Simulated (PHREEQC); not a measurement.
PHREEQC input (ion-association model, phreeqc.dat):

```
SOLUTION_MASTER_SPECIES
  Tma  Tma+  0  Tma  74.145  # tetramethylammonium, taken as a free cation
SOLUTION_SPECIES
  Tma+ = Tma+
    -log_k 0
    -gamma 4.0 0
SOLUTION 1
  temp 25
  units mol/kgw
  pH 7 charge
  F 0.5837
  Tma 0.0047
  Si 0.094
  N(-3) 0.188
  P 0.02
END
```

Output (species under 1e-08 mol/kgw left out):

```
Initial solution 1.

-----------------------------Solution composition------------------------------

	Elements           Molality       Moles

	F                 5.837e-01   5.837e-01
	N(-3)             1.880e-01   1.880e-01
	P                 2.000e-02   2.000e-02
	Si                9.400e-02   9.400e-02
	Tma               4.700e-03   4.700e-03

----------------------------Description of solution----------------------------

                                       pH  =   2.132      Charge balance
                                       pe  =   4.000
    Specific Conductance (µS/cm,  25°C)  = 13476
                        Density (g/cm³)  =   1.00776
                               Volume (L)  =   1.01160
                        Activity of water  =   0.994
                 Ionic strength (mol/kgw)  =   2.961e-01
                       Mass of water (kg)  =   1.000e+00
                 Total alkalinity (eq/kg)  =  -4.110e-01
                       Temperature (°C)  =  25.00
                  Electrical balance (eq)  =  -1.712e-09
 Percent error, 100*(Cat-|An|)/(Cat+|An|)  =  -0.00
                               Iterations  =  10
                                  Total H  = 1.118394e+02
                                  Total O  = 5.558622e+01

----------------------------Distribution of species----------------------------

                                               Log       Log       Log    mole V
   Species          Molality    Activity  Molality  Activity     Gamma  cm³/mol

   H+              9.427e-03   7.379e-03    -2.026    -2.132    -0.106      0.00
   H2O             5.551e+01   9.943e-01     1.744    -0.002     0.000     18.07
F             5.837e-01
   SiF6-2          9.400e-02   2.437e-02    -1.027    -1.613    -0.586     44.51
   HF              1.696e-02   1.816e-02    -1.771    -1.741     0.030     12.50
   F-              2.431e-03   1.641e-03    -2.614    -2.785    -0.171     -0.83
   HF2-            1.558e-04   1.143e-04    -3.808    -3.942    -0.134     22.54
N(-3)         1.880e-01
   NH4+            1.880e-01   1.209e-01    -0.726    -0.918    -0.192     18.30
P             2.000e-02
   H2PO4-          1.154e-02   8.337e-03    -1.938    -2.079    -0.141     34.03
   H3PO4           8.460e-03   9.057e-03    -2.073    -2.043     0.030     47.41
   HPO4-2          2.705e-07   7.015e-08    -6.568    -7.154    -0.586      8.64
Si            9.400e-02
   SiF6-2          9.400e-02   2.437e-02    -1.027    -1.613    -0.586     44.51
   H4SiO4          2.543e-07   2.722e-07    -6.595    -6.565     0.030     52.08
Tma           4.700e-03
   Tma+            4.700e-03   3.238e-03    -2.328    -2.490    -0.162     (0)

------------------------------Saturation indices-------------------------------

  Phase               SI** log IAP   log K(298 K,   1 atm)

  Chalcedony       -3.01     -6.56   -3.55  SiO2
  H2(g)           -12.31    -15.41   -3.10  H2
  H2O(g)           -1.51     -0.00    1.50  H2O
  NH3(g)           -9.83     -8.03    1.80  NH3
  O2(g)           -58.66    -61.56   -2.89  O2
  Quartz           -2.58     -6.56   -3.98  SiO2
  SiO2(a)          -3.85     -6.56   -2.71  SiO2

**For a gas, SI = log10(fugacity). Fugacity = pressure * phi / 1 atm.
  For ideal gases, phi = 1.
```

This is a speciation only: nothing precipitates in the calculation. Complexes and solids missing from the database can't appear. (CH3)4N+ isn't in the database: it is added as a free cation with an ion size of 4 Å. SiF6-2 is the database's only silicon fluoride. Rows of some solids may be left out of the saturation table. The pe isn't typed and stays at its default of 4, so the indices of metals, sulfur and redox gases mean little. The printed conductance leaves out ions that have no diffusion coefficient in the database.
